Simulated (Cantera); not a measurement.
Charge: 1 mol Si, 1.1 mol HBr, equilibrated at 1023.15 K.

Equilibrium computed with Cantera from the NASA thermochemical tables; the gas is ideal and each condensed phase is pure. Candidate condensed phases: Br2, Si; 19 gas species. The numbers say what is thermodynamically allowed, not how fast it happens.

Task: What share of the Si ends up in condensed phases as a function of P (Pa), at 1, 5.20, 27, 140, 720, 3700, 19000, 100000?

Result: 
```json
[
 {"P (Pa)": "1", "Si condensed (%)": "67.7", "as": "Si(s)"},
 {"P (Pa)": "5.20", "Si condensed (%)": "71.1", "as": "Si(s)"},
 {"P (Pa)": "27", "Si condensed (%)": "73.0", "as": "Si(s)"},
 {"P (Pa)": "140", "Si condensed (%)": "73.6", "as": "Si(s)"},
 {"P (Pa)": "720", "Si condensed (%)": "73.5", "as": "Si(s)"},
 {"P (Pa)": "3700", "Si condensed (%)": "73.1", "as": "Si(s)"},
 {"P (Pa)": "19000", "Si condensed (%)": "72.7", "as": "Si(s)"},
 {"P (Pa)": "100000", "Si condensed (%)": "72.2", "as": "Si(s)"}
]
```
